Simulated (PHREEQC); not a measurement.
PHREEQC input (ion-association model, phreeqc.dat):

```
SOLUTION 1
  temp 20
  pressure 300
  units mol/kgw
  pH 7 charge
  P 0.11
  B 0.00092
  Na 0.00306
  Cl 0.0026
END
```

Output (species under 1e-12 mol/kgw left out):

```
Initial solution 1.

-----------------------------Solution composition------------------------------

	Elements           Molality       Moles

	B                 9.200e-04   9.200e-04
	Cl                2.600e-03   2.600e-03
	Na                3.060e-03   3.060e-03
	P                 1.100e-01   1.100e-01

----------------------------Description of solution----------------------------

                                       pH  =   1.583      Charge balance
                                       pe  =   4.000
    Specific Conductance (µS/cm,  20°C)  = 9401
                        Density (g/cm³)  =   1.01790
                               Volume (L)  =   0.99322
                        Activity of water  =   0.998
                 Ionic strength (mol/kgw)  =   3.299e-02
                       Mass of water (kg)  =   1.000e+00
                 Total alkalinity (eq/kg)  =  -1.095e-01
                       Temperature (°C)  =  20.00
                           Pressure (atm)  = 300.00
                  Electrical balance (eq)  =  -1.607e-13
 Percent error, 100*(Cat-|An|)/(Cat+|An|)  =  -0.00
                               Iterations  =  12
                                  Total H  = 1.113447e+02
                                  Total O  = 5.594898e+01

----------------------------Distribution of species----------------------------

                                               Log       Log       Log    mole V
   Species          Molality    Activity  Molality  Activity     Gamma  cm³/mol

   H+              2.993e-02   2.613e-02    -1.524    -1.583    -0.059      0.00
   H2O             5.551e+01   9.975e-01     1.744    -0.001     0.000     17.81
B             9.200e-04
   H3BO3           9.200e-04   9.270e-04    -3.036    -3.033     0.003     38.12
   H2BO3-          3.525e-11   2.988e-11   -10.453   -10.525    -0.072     (0)
Cl            2.600e-03
   Cl-             2.600e-03   2.193e-03    -2.585    -2.659    -0.074     18.25
Na            3.060e-03
   Na+             3.060e-03   2.603e-03    -2.514    -2.584    -0.070     -0.65
   NaHPO4-         3.436e-10   2.934e-10    -9.464    -9.532    -0.069     35.39
P             1.100e-01
   H3PO4           7.961e-02   8.021e-02    -1.099    -1.096     0.003     45.88
   H2PO4-          3.039e-02   2.595e-02    -1.517    -1.586    -0.069     33.14
   HPO4-2          1.550e-07   8.147e-08    -6.810    -7.089    -0.279      8.45
   NaHPO4-         3.436e-10   2.934e-10    -9.464    -9.532    -0.069     35.39

------------------------------Saturation indices-------------------------------

  Phase               SI** log IAP   log K(293 K, 300 atm)

  H2(g)           -11.21    -14.45   -3.24  H2
  H2O(g)           -1.54     -0.00    1.54  H2O
  Halite           -6.86     -5.24    1.62  NaCl
  O2(g)           -62.39    -65.40   -3.01  O2

**For a gas, SI = log10(fugacity). Fugacity = pressure * phi / 1 atm.
  For ideal gases, phi = 1.
```

This is a speciation only: nothing precipitates in the calculation. Under pressure, the constants of complexes without a molar volume in the database are unreliable. Rows of some solids may be left out of the saturation table. The pe isn't typed and stays at its default of 4, so the indices of metals, sulfur and redox gases mean little. Solids without a molar volume get a wrong pressure term in the table.
